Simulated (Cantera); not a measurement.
Cantera run:

```python
import numpy as np
import cantera as ct

gas_names = """
    N2O O
""".split()
cond_names = """
    Cr2N(s) CrN(s)
""".split()


# ... load() reads the species with a 1 bar reference pressure and builds the phases ...
species = {s.name: s for s in load("nasa_gas.yaml", gas_names) + load("nasa_condensed.yaml", cond_names)}
# Each term lists the table entries of one substance; the one whose range holds T is used.
reactions = {
    'N2O(g) + 2 Cr2N = O(g) + 4 CrN':
        [(-1, ['N2O']), (-2, ['Cr2N(s)']), (1, ['O']), (4, ['CrN(s)'])],
}


def pick(names, T):
    return next(species[n] for n in names if species[n].thermo.min_temp <= T <= species[n].thermo.max_temp)


results = []
for label, terms in reactions.items():
    print(label)
    print("     T/K   dH/kJ  dS/(J/K)   dG/kJ   log10 K")
    for T in [300, 948, 1048, 1148, 1248, 1348, 1448, 1548]:
        used = [(nu, pick(names, T)) for nu, names in terms]
        dH = sum(nu * s.thermo.h(T) for nu, s in used) / 1e6
        dS = sum(nu * s.thermo.s(T) for nu, s in used) / 1e3
        dG = dH - T * dS / 1e3
        logK = -dG * 1e6 / (ct.gas_constant * T * np.log(10))
        results.append((label, T, dH, dS, dG, logK, [s.name for _, s in used]))
        print(f"{T:8g} {dH:8.1f} {dS:8.1f} {dG:8.1f} {logK:8.2f}")
```

Output:

```
N2O(g) + 2 Cr2N = O(g) + 4 CrN
     T/K   dH/kJ  dS/(J/K)   dG/kJ   log10 K
     300    -50.4    -39.6    -38.6     6.71
     948    -40.0    -16.0    -24.9     1.37
    1048    -40.3    -16.3    -23.3     1.16
    1148    -41.0    -16.9    -21.6     0.98
    1248    -42.1    -17.8    -19.9     0.83
    1348    -43.5    -18.9    -18.0     0.70
    1448    -45.3    -20.1    -16.1     0.58
    1548    -47.4    -21.6    -14.0     0.47
```

Source: NASA polynomial tables (part measured, part estimated), evaluated in Cantera. Condensed species are held in their standard states even where they would react or evaporate.
